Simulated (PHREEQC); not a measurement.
PHREEQC input (ion-association model, phreeqc.dat):

```
SOLUTION 1
  temp 29
  units mmol/kgw
  pH 7 charge
  F 4.662
  N(-3) 2.1
  Si 0.077
  P 2.5
  Cl 1.9
END
```

Output (species under 1e-10 mol/kgw left out):

```
Initial solution 1.

-----------------------------Solution composition------------------------------

	Elements           Molality       Moles

	Cl                1.900e-03   1.900e-03
	F                 4.662e-03   4.662e-03
	N(-3)             2.100e-03   2.100e-03
	P                 2.500e-03   2.500e-03
	Si                7.700e-05   7.700e-05

----------------------------Description of solution----------------------------

                                       pH  =   2.601      Charge balance
                                       pe  =   4.000
    Specific Conductance (µS/cm,  29°C)  = 1397
                        Density (g/cm³)  =   0.99618
                               Volume (L)  =   1.00428
                        Activity of water  =   1.000
                 Ionic strength (mol/kgw)  =   4.856e-03
                       Mass of water (kg)  =   1.000e+00
                 Total alkalinity (eq/kg)  =  -6.962e-03
                       Temperature (°C)  =  29.00
                  Electrical balance (eq)  =  -5.616e-17
 Percent error, 100*(Cat-|An|)/(Cat+|An|)  =  -0.00
                               Iterations  =  10
                                  Total H  = 1.110325e+02
                                  Total O  = 5.551623e+01

----------------------------Distribution of species----------------------------

                                               Log       Log       Log    mole V
   Species          Molality    Activity  Molality  Activity     Gamma  cm³/mol

   H+              2.683e-03   2.506e-03    -2.571    -2.601    -0.030      0.00
   H2O             5.551e+01   9.998e-01     1.744    -0.000     0.000     18.09
Cl            1.900e-03
   Cl-             1.900e-03   1.761e-03    -2.721    -2.754    -0.033     18.21
F             4.662e-03
   HF              3.316e-03   3.319e-03    -2.479    -2.479     0.000     12.67
   F-              8.865e-04   8.213e-04    -3.052    -3.085    -0.033     -1.25
   SiF6-2          7.276e-05   5.413e-05    -4.138    -4.267    -0.128     42.93
   HF2-            1.161e-05   1.077e-05    -4.935    -4.968    -0.033     22.26
N(-3)         2.100e-03
   NH4+            2.100e-03   1.943e-03    -2.678    -2.712    -0.034     18.10
   NH3             5.830e-10   5.837e-10    -9.234    -9.234     0.000     24.56
P             2.500e-03
   H2PO4-          1.840e-03   1.709e-03    -2.735    -2.767    -0.032     33.15
   H3PO4           6.604e-04   6.611e-04    -3.180    -3.180     0.000     47.61
   HPO4-2          5.820e-08   4.330e-08    -7.235    -7.364    -0.128      6.72
Si            7.700e-05
   SiF6-2          7.276e-05   5.413e-05    -4.138    -4.267    -0.128     42.93
   H4SiO4          4.239e-06   4.243e-06    -5.373    -5.372     0.000     51.76

------------------------------Saturation indices-------------------------------

  Phase               SI** log IAP   log K(302 K,   1 atm)

  Chalcedony       -1.87     -5.37   -3.51  SiO2
  H2(g)           -13.26    -16.37   -3.11  H2
  H2O(g)           -1.40     -0.00    1.40  H2O
  NH3(g)          -10.95     -9.23    1.71  NH3
  O2(g)           -55.45    -58.37   -2.92  O2
  Quartz           -1.45     -5.37   -3.92  SiO2
  SiO2(a)          -2.69     -5.37   -2.68  SiO2

**For a gas, SI = log10(fugacity). Fugacity = pressure * phi / 1 atm.
  For ideal gases, phi = 1.
```

This is a speciation only: nothing precipitates in the calculation. Complexes and solids missing from the database can't appear. SiF6-2 is the database's only silicon fluoride. Rows of some solids may be left out of the saturation table. The pe isn't typed and stays at its default of 4, so the indices of metals, sulfur and redox gases mean little.
